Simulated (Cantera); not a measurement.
**Premixed flame**

A freely propagating, adiabatic, planar premixed flame of C2H6 : O2 : N2 : H2 = 1 : 3.5 : 13.2 : 1.6 (molar parts), equivalence ratio 1.2, unburnt at 450 K and 5.00 bar; mixture-averaged transport, grid criteria slope 0.08 and curve 0.16, no radiation.

Cantera simulation using GRI-Mech 3.0 (53 species, 325 reactions); the numbers are that mechanism's predictions, not measurements. Burning velocities carry a grid error of a few per cent, more on coarse grids.

```json
[
 {"z (mm)": "-0.228", "T (K)": "450", "u (m/s)": "0.727", "x C2H6": "0.0519", "x O2": "0.182", "x H2": "0.0817", "x CH2": "<1e-8", "x NO": "<1e-8", "x HO2": "1.05e-7"},
 {"z (mm)": "-0.152", "T (K)": "454", "u (m/s)": "0.732", "x C2H6": "0.0520", "x O2": "0.182", "x H2": "0.0791", "x CH2": "<1e-8", "x NO": "<1e-8", "x HO2": "1.42e-6"},
 {"z (mm)": "-0.114", "T (K)": "467", "u (m/s)": "0.750", "x C2H6": "0.0520", "x O2": "0.182", "x H2": "0.0758", "x CH2": "<1e-8", "x NO": "1.72e-8", "x HO2": "7.66e-6"},
 {"z (mm)": "-0.0760", "T (K)": "550", "u (m/s)": "0.883", "x C2H6": "0.0511", "x O2": "0.177", "x H2": "0.0691", "x CH2": "<1e-8", "x NO": "1.90e-7", "x HO2": "6.94e-5"},
 {"z (mm)": "-0.0380", "T (K)": "990", "u (m/s)": "1.61", "x C2H6": "0.0371", "x O2": "0.141", "x H2": "0.0586", "x CH2": "2.13e-8", "x NO": "3.77e-6", "x HO2": "0.000484"},
 {"z (mm)": "-0.0190", "T (K)": "1424", "u (m/s)": "2.36", "x C2H6": "0.0166", "x O2": "0.0983", "x H2": "0.0532", "x CH2": "3.23e-6", "x NO": "1.08e-5", "x HO2": "0.000416"},
 {"z (mm)": "0", "T (K)": "1837", "u (m/s)": "3.09", "x C2H6": "0.00129", "x O2": "0.0505", "x H2": "0.0461", "x CH2": "5.59e-5", "x NO": "2.16e-5", "x HO2": "0.000158"},
 {"z (mm)": "0.0190", "T (K)": "2044", "u (m/s)": "3.45", "x C2H6": "7.35e-6", "x O2": "0.0205", "x H2": "0.0379", "x CH2": "4.73e-5", "x NO": "3.71e-5", "x HO2": "3.34e-5"},
 {"z (mm)": "0.0380", "T (K)": "2119", "u (m/s)": "3.56", "x C2H6": "2.59e-8", "x O2": "0.00867", "x H2": "0.0336", "x CH2": "9.16e-6", "x NO": "5.09e-5", "x HO2": "1.17e-5"},
 {"z (mm)": "0.0760", "T (K)": "2178", "u (m/s)": "3.65", "x C2H6": "<1e-8", "x O2": "0.00306", "x H2": "0.0324", "x CH2": "1.59e-7", "x NO": "6.42e-5", "x HO2": "4.49e-6"},
 {"z (mm)": "0.152", "T (K)": "2233", "u (m/s)": "3.72", "x C2H6": "<1e-8", "x O2": "0.00140", "x H2": "0.0326", "x CH2": "<1e-8", "x NO": "7.23e-5", "x HO2": "2.08e-6"},
 {"z (mm)": "0.304", "T (K)": "2276", "u (m/s)": "3.79", "x C2H6": "<1e-8", "x O2": "0.000605", "x H2": "0.0323", "x CH2": "<1e-8", "x NO": "7.74e-5", "x HO2": "8.03e-7"},
 {"z (mm)": "0.608", "T (K)": "2303", "u (m/s)": "3.83", "x C2H6": "<1e-8", "x O2": "0.000214", "x H2": "0.0321", "x CH2": "<1e-8", "x NO": "8.10e-5", "x HO2": "2.30e-7"}
]
```
x: mole fraction of selected species; z is measured from the peak of heat release.

The laminar burning velocity comes out as 72.8 cm/s and the thermal thickness is 0.0760 mm. The peak x(CH2) is 6.91e-5 and the peak x(HO2) comes out as 0.000501. The grid points comes out as 153.
